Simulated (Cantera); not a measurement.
Feed: 1 mol Cu, 4.2 mol NH₃, 0.82 mol CO, equilibrated at 101000 Pa.

These are equilibrium values from Cantera (NASA tables, ideal gas, pure condensed phases), not measurements of a reactor. Candidate condensed phases: C, C₆H₆, C₇H₈, C₈H₁₈, Cu, CuO, Cu(OH)₂, Cu₂O, H₂O; 139 gas species. Equilibrium is a limit: real reactors are often held back by kinetics, nucleation or transport. All values below are at 1700 K.

Base state: H₂ 0.683, N₂ 0.228, CO 0.0887, H₂O 0.000240, HCN 0.000178, Cu 0.000157, H 0.000121, CH₄ 6.38e-5 (mole fractions); condensed: Cu(l).

### Question
What changes in the equilibrium state with this change: pressure from 101000 Pa to 33.0 Pa?

### Answer
| species | before | after |
|---|---|---|
| H₂ | 0.683 | 0.611 |
| N₂ | 0.228 | 0.205 |
| Cu | 0.000157 | 0.0975 |
| CO | 0.0887 | 0.0800 |
| CH₄ | 6.38e-5 | <1e-9 |
| Cu₂ | 1.90e-7 | 2.39e-5 |
| H₂O | 0.000240 | 3.16e-6 |
| HCN | 0.000178 | 3.19e-6 |
| H | 0.000121 | 0.00634 |
| Cu(l), mol | 0.999 | 0 |
